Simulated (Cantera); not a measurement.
Input: 1 mol acetone, 8 mol H2, equilibrated at 1825 °C and 0.0100 bar.

Equilibrium computed with Cantera from the NASA thermochemical tables; the gas is ideal and each condensed phase is pure. Candidate condensed phases: C, C6H6, C7H8, C8H18, H2O; 110 gas species. The feed counts by its element totals alone. Equilibrium is a limit: real reactors are often held back by kinetics, nucleation or transport.

Base state: H2 0.888, CO 0.0821, H 0.0290, C2H2 (acetylene) 0.00127 (mole fractions); condensed: C(graphite).

Task: What changes in the equilibrium state with this change: temperature from 1825 °C to 1050 °C?

Result: 
| species | before | after |
|---|---|---|
| H2 | 0.888 | 0.917 |
| CO | 0.0821 | 0.0833 |
| CH4 | 2.61e-6 | 5.71e-5 |
| H | 0.0290 | 1.52e-5 |
| C2H2 (acetylene) | 0.00127 | 7.56e-7 |
| C(graphite), mol | 1.97 | 2.00 |

Task: What changes in the equilibrium state with this change: temperature from 1825 °C to 525 °C?

Result: 
```
species            before    after
----------------  -------  -------
H2                  0.888    0.907
CO                 0.0821   0.0633
H2O               5.89e-8   0.0141
H                  0.0290    <1e-9
CH4               2.61e-6   0.0114
CO2               1.10e-9  0.00422
C2H2 (acetylene)  0.00127    <1e-9
C(graphite), mol     1.97     2.08
```
